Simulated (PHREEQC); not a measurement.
PHREEQC input (ion-association model, phreeqc.dat):

```
SOLUTION_MASTER_SPECIES
  Tma  Tma+  0  Tma  74.145  # tetramethylammonium, taken as a free cation
SOLUTION_SPECIES
  Tma+ = Tma+
    -log_k 0
    -gamma 4.0 0
SOLUTION 1
  temp 25
  units mol/kgw
  pH 7 charge
  F 0.231
  Tma 0.001
  Si 1.8e-05
  Cl 3e-05
END
```

Output (species under 1e-08 mol/kgw left out):

```
Initial solution 1.

-----------------------------Solution composition------------------------------

	Elements           Molality       Moles

	Cl                3.000e-05   3.000e-05
	F                 2.310e-01   2.310e-01
	Si                1.800e-05   1.800e-05
	Tma               1.000e-03   1.000e-03

----------------------------Description of solution----------------------------

                                       pH  =   1.812      Charge balance
                                       pe  =   4.000
    Specific Conductance (µS/cm,  25°C)  = 6021
                        Density (g/cm³)  =   0.99901
                               Volume (L)  =   1.00569
                        Activity of water  =   0.996
                 Ionic strength (mol/kgw)  =   1.829e-02
                       Mass of water (kg)  =   1.000e+00
                 Total alkalinity (eq/kg)  =  -2.300e-01
                       Temperature (°C)  =  25.00
                  Electrical balance (eq)  =  -1.203e-13
 Percent error, 100*(Cat-|An|)/(Cat+|An|)  =  -0.00
                               Iterations  =  19
                                  Total H  = 1.112424e+02
                                  Total O  = 5.550622e+01

----------------------------Distribution of species----------------------------

                                               Log       Log       Log    mole V
   Species          Molality    Activity  Molality  Activity     Gamma  cm³/mol

   H+              1.727e-02   1.542e-02    -1.763    -1.812    -0.049      0.00
   H2O             5.551e+01   9.959e-01     1.744    -0.002     0.000     18.07
Cl            3.000e-05
   Cl-             3.000e-05   2.618e-05    -4.523    -4.582    -0.059     18.17
F             2.310e-01
   HF              2.047e-01   2.055e-01    -0.689    -0.687     0.002     12.50
   F-              1.020e-02   8.888e-03    -1.992    -2.051    -0.060     -1.22
   HF2-            8.010e-03   7.009e-03    -2.096    -2.154    -0.058     22.16
   SiF6-2          1.800e-05   1.070e-05    -4.745    -4.970    -0.226     42.96
Si            1.800e-05
   SiF6-2          1.800e-05   1.070e-05    -4.745    -4.970    -0.226     42.96
Tma           1.000e-03
   Tma+            1.000e-03   8.738e-04    -3.000    -3.059    -0.059     (0)

------------------------------Saturation indices-------------------------------

  Phase               SI** log IAP   log K(298 K,   1 atm)

  Chalcedony      -12.05    -15.60   -3.55  SiO2
  H2(g)           -11.67    -14.77   -3.10  H2
  H2O(g)           -1.50     -0.00    1.50  H2O
  O2(g)           -59.94    -62.84   -2.89  O2
  Quartz          -11.62    -15.60   -3.98  SiO2
  SiO2(a)         -12.89    -15.60   -2.71  SiO2

**For a gas, SI = log10(fugacity). Fugacity = pressure * phi / 1 atm.
  For ideal gases, phi = 1.
```

No solid was allowed to form. (CH3)4N+ isn't in the database: it is added as a free cation with an ion size of 4 Å. SiF6-2 is the database's only silicon fluoride. Rows of some solids may be left out of the saturation table. The pe isn't typed and stays at its default of 4, so the indices of metals, sulfur and redox gases mean little. The printed conductance leaves out ions that have no diffusion coefficient in the database.
